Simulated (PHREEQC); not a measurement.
PHREEQC input (ion-association model, phreeqc.dat):

```
SOLUTION 1
  temp 25
  units mol/kgw
  pH 7 charge
  Cl 0.149
  Cu(2) 0.031
END
```

Output:

```
Initial solution 1.

-----------------------------Solution composition------------------------------

	Elements           Molality       Moles

	Cl                1.490e-01   1.490e-01
	Cu(2)             3.100e-02   3.100e-02

----------------------------Description of solution----------------------------

                                       pH  =   1.156      Charge balance
                                       pe  =   4.000
    Specific Conductance (µS/cm,  25°C)  = 35056
                        Density (g/cm³)  =   1.00238
                               Volume (L)  =   1.00495
                        Activity of water  =   0.996
                 Ionic strength (mol/kgw)  =   1.723e-01
                       Mass of water (kg)  =   1.000e+00
                 Total alkalinity (eq/kg)  =  -8.700e-02
                       Temperature (°C)  =  25.00
                  Electrical balance (eq)  =   2.094e-12
 Percent error, 100*(Cat-|An|)/(Cat+|An|)  =   0.00
                               Iterations  =   8
                                  Total H  = 1.110994e+02
                                  Total O  = 5.550622e+01

----------------------------Distribution of species----------------------------

                                               Log       Log       Log    mole V
   Species          Molality    Activity  Molality  Activity     Gamma  cm³/mol

   H+              8.700e-02   6.990e-02    -1.060    -1.156    -0.095      0.00
   OH-             2.005e-13   1.442e-13   -12.698   -12.841    -0.143     -3.56
   H2O             5.551e+01   9.955e-01     1.744    -0.002     0.000     18.07
Cl            1.490e-01
   Cl-             1.451e-01   1.054e-01    -0.838    -0.977    -0.139     18.43
   CuCl+           3.624e-03   2.644e-03    -2.441    -2.578    -0.137      1.09
   CuCl2           1.439e-04   1.497e-04    -3.842    -3.825     0.017     31.02
   CuCl3-          7.676e-08   5.599e-08    -7.115    -7.252    -0.137     (0)
   CuCl4-2         9.432e-11   2.958e-11   -10.025   -10.529    -0.504     (0)
Cu(2)         3.100e-02
   Cu+2            2.723e-02   9.317e-03    -1.565    -2.031    -0.466    -25.80
   CuCl+           3.624e-03   2.644e-03    -2.441    -2.578    -0.137      1.09
   CuCl2           1.439e-04   1.497e-04    -3.842    -3.825     0.017     31.02
   CuCl3-          7.676e-08   5.599e-08    -7.115    -7.252    -0.137     (0)
   CuOH+           1.819e-09   1.327e-09    -8.740    -8.877    -0.137     (0)
   CuCl4-2         9.432e-11   2.958e-11   -10.025   -10.529    -0.504     (0)
   Cu2(OH)2+2      2.398e-12   7.706e-13   -11.620   -12.113    -0.493     (0)
   Cu(OH)2         3.795e-14   3.949e-14   -13.421   -13.404     0.017     (0)
   Cu(OH)3-        4.501e-26   3.389e-26   -25.347   -25.470    -0.123     (0)
   Cu(OH)4-2       2.997e-37   9.631e-38   -36.523   -37.016    -0.493     (0)
H(0)          6.648e-14
   H2              3.324e-14   3.459e-14   -13.478   -13.461     0.017     28.61
O(0)          0.000e+00
   O2              0.000e+00   0.000e+00   -65.479   -65.462     0.017     30.40

------------------------------Saturation indices-------------------------------

  Phase               SI** log IAP   log K(298 K,   1 atm)

  H2(g)           -10.36    -13.46   -3.10  H2
  H2O(g)           -1.50     -0.00    1.50  H2O
  O2(g)           -62.57    -65.46   -2.89  O2

**For a gas, SI = log10(fugacity). Fugacity = pressure * phi / 1 atm.
  For ideal gases, phi = 1.
```

No solid was allowed to form. Rows of some solids may be left out of the saturation table. The pe isn't typed and stays at its default of 4, so the indices of metals, sulfur and redox gases mean little.
